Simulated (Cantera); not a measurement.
Cantera run:

```python
import numpy as np
import cantera as ct

gas_names = """
    O3 CrO3 N2O
""".split()
cond_names = """
    CrN(s)
""".split()


# ... load() reads the species with a 1 bar reference pressure and builds the phases ...
species = {s.name: s for s in load("nasa_gas.yaml", gas_names) + load("nasa_condensed.yaml", cond_names)}
# Each term lists the table entries of one substance; the one whose range holds T is used.
reactions = {
    '6 CrN + 7 O3(g) = 6 CrO3(g) + 3 N2O(g)':
        [(-6, ['CrN(s)']), (-7, ['O3']), (6, ['CrO3']), (3, ['N2O'])],
}


def pick(names, T):
    return next(species[n] for n in names if species[n].thermo.min_temp <= T <= species[n].thermo.max_temp)


results = []
for label, terms in reactions.items():
    print(label)
    print("     T/K   dH/kJ  dS/(J/K)   dG/kJ   log10 K")
    for T in [498, 598, 698, 798, 898, 998, 1098, 1198, 1298, 1398]:
        used = [(nu, pick(names, T)) for nu, names in terms]
        dH = sum(nu * s.thermo.h(T) for nu, s in used) / 1e6
        dS = sum(nu * s.thermo.s(T) for nu, s in used) / 1e3
        dG = dH - T * dS / 1e3
        logK = -dG * 1e6 / (ct.gas_constant * T * np.log(10))
        results.append((label, T, dH, dS, dG, logK, [s.name for _, s in used]))
        print(f"{T:8g} {dH:8.1f} {dS:8.1f} {dG:8.1f} {logK:8.2f}")
```

It prints:

```
6 CrN + 7 O3(g) = 6 CrO3(g) + 3 N2O(g)
     T/K   dH/kJ  dS/(J/K)   dG/kJ   log10 K
     498  -1820.5    310.4  -1975.1   207.16
     598  -1828.0    296.8  -2005.4   175.17
     698  -1835.2    285.7  -2034.5   152.25
     798  -1842.2    276.2  -2062.6   135.01
     898  -1849.2    267.9  -2089.8   121.56
     998  -1856.2    260.6  -2116.2   110.76
    1098  -1863.1    254.0  -2142.0   101.90
    1198  -1869.8    248.1  -2167.1    94.48
    1298  -1876.6    242.7  -2191.6    88.19
    1398  -1883.8    237.3  -2215.6    82.78
```

Source: NASA polynomial tables (part measured, part estimated), evaluated in Cantera. Condensed species are held in their standard states even where they would react or evaporate.
